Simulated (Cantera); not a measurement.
Cantera run, input and output.

```python
import numpy as np
import cantera as ct

gas = ct.Solution("gri30.yaml")
gas.TPX = 1275, 260000, {'CH2O': 0.0026, 'O2': 0.022, 'N2': 1}
inlet = ct.Reservoir(gas, clone=True)

reactor = ct.IdealGasConstPressureReactor(gas, energy="off", clone=False)
exhaust = ct.Reservoir(gas, clone=True)
tau = [0.35, 0.24, 0.17, 0.12, 0.08, 0.055, 0.038, 0.026, 0.018, 0.012, 0.0085][0]
for a, b in ((inlet, reactor), (reactor, exhaust)):
    ct.MassFlowController(a, b, mdot=lambda t: reactor.mass / tau)
net = ct.ReactorNet([reactor])
show = ['CH2O', 'O2', 'H', 'HCO', 'H2O2']

rows = []
print(f"{'tau/s':>10s}{'T/K':>9s}" + "".join(f"{s:>11s}" for s in show))
for tau in [0.35, 0.24, 0.17, 0.12, 0.08, 0.055, 0.038, 0.026, 0.018, 0.012, 0.0085]:
    net.initial_time = 0.0
    net.advance(30 * tau)
    before = gas.X
    net.advance(40 * tau)
    drift = np.max(np.abs(gas.X - before) / (gas.X + 1e-9))
    rows.append([gas.T, *gas[show].X, drift])
    print(f"{tau:10.3e}{gas.T:9.1f}" + "".join(f"{x:11.3e}" for x in gas[show].X))
```

Output:

```
     tau/s      T/K       CH2O         O2          H        HCO       H2O2
 3.500e-01   1275.0  2.152e-06  1.901e-02  9.010e-08  7.361e-10  8.648e-09
 2.400e-01   1275.0  2.794e-06  1.903e-02  1.256e-07  1.072e-09  1.241e-08
 1.700e-01   1275.0  3.539e-06  1.906e-02  1.695e-07  1.512e-09  1.734e-08
 1.200e-01   1275.0  4.492e-06  1.910e-02  2.282e-07  2.139e-09  2.440e-08
 8.000e-02   1275.0  5.938e-06  1.914e-02  3.196e-07  3.201e-09  3.647e-08
 5.500e-02   1275.0  7.726e-06  1.920e-02  4.313e-07  4.644e-09  5.318e-08
 3.800e-02   1275.0  1.011e-05  1.927e-02  5.718e-07  6.701e-09  7.798e-08
 2.600e-02   1275.0  1.356e-05  1.935e-02  7.493e-07  9.756e-09  1.177e-07
 1.800e-02   1275.0  1.848e-05  1.945e-02  9.501e-07  1.402e-08  1.812e-07
 1.200e-02   1275.0  2.725e-05  1.957e-02  1.189e-06  2.089e-08  3.093e-07
 8.500e-03   1275.0  3.997e-05  1.970e-02  1.386e-06  2.924e-08  5.190e-07
```

Detailed kinetics in Cantera: GRI-Mech 3.0 (53 species, 325 reactions).
